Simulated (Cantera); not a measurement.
A perfectly stirred reactor is fed with C₂H₆ : O₂ : N₂ = 1 : 6.6 : 24.8 (molar parts), equivalence ratio 0.53, at 10.0 bar; it is adiabatic with a 498 K inlet, and is followed from long to short residence time, starting on the burning branch (τ in s: 0.11, 0.035, 0.011, 0.0035, 0.0011, 0.00035, 0.00011, 3.5e-05, 1.1e-05).

Model: GRI-Mech 3.0 (53 species, 325 reactions), integrated in Cantera.

Question: What does this change do: N2 24.8 to 34 parts?

Answer: 
| quantity | before | after |
|---|---|---|
| blow-out, bracketed by the residence times tried | burning at 0.350 ms, out at 0.110 ms | burning at 3.50 ms, out at 1.10 ms |
| x(C₂H₆) at τ = 0.110 s | 6.56e-7 | 2.53e-6 |
| x(O₂) at τ = 0.110 s | 0.0942 | 0.0738 |
| x(H) at τ = 0.110 s | 3.27e-7 | 1.69e-7 |
| x(O) at τ = 0.110 s | 1.09e-5 | 3.13e-6 |
| x(CH₂) at τ = 0.110 s | 1.00e-9 | 3.88e-10 |
| x(C₂H₆) at τ = 1.10 ms | 2.11e-5 | 0.0240 |
| x(O₂) at τ = 1.10 ms | 0.0955 | 0.159 |
| x(H) at τ = 1.10 ms | 1.73e-5 | <1e-12 |
| x(O) at τ = 1.10 ms | 0.000127 | <1e-12 |
| x(CH₂) at τ = 1.10 ms | 8.29e-8 | <1e-12 |
